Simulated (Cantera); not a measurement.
A closed system holds: 1 mol Si, 0.19 mol NH3, 0.49 mol CO, at 1.43 Torr.

Cantera equilibrium calculation (NASA polynomials, part measured and part estimated; ideal gas, pure solids and liquids). Candidate condensed phases: C, C6H6, C7H8, C8H18, H2O, Si, SiC, SiO2, Si2N2O, Si3N4; 151 gas species. Mutual solubility and eutectic melting of coexisting phases are not modelled. The tables hold silica as quartz up to 1696 K and as liquid above; real silica turns to tridymite and cristobalite and melts near 1996 K. Kinetics and transport are ignored.

Problem. Which condensed phases are stable at each of these points (T (K)): 923, 1023, 1123, 1223, 1323, 1423, 1523, 1623?

Solution. 
| T (K) | condensed phases | Si condensed (%) |
|---|---|---|
| 923 | Si(s) + SiC(s) + SiO2(β-quartz) + Si2N2O(s) | 100.0 |
| 1023 | Si(s) + SiC(s) + SiO2(β-quartz) + Si2N2O(s) | 100.0 |
| 1123 | Si(s) + SiC(s) + SiO2(β-quartz) + Si2N2O(s) | 100.0 |
| 1223 | Si(s) + SiC(s) + SiO2(β-quartz) + Si2N2O(s) | 100.0 |
| 1323 | Si(s) + SiC(s) + SiO2(β-quartz) + Si2N2O(s) | 99.8 |
| 1423 | Si(s) + SiC(s) + SiO2(β-quartz) + Si2N2O(s) | 98.1 |
| 1523 | Si(s) + SiC(s) + SiO2(β-quartz) + Si2N2O(s) | 79.6 |
| 1623 | SiC(s) + Si2N2O(s) | 63.7 |

From 923 K to 1523 K the condensed part is Si(s) + SiC(s) + SiO2(β-quartz) + Si2N2O(s). At 1623 K the condensed part is SiC(s) + Si2N2O(s).
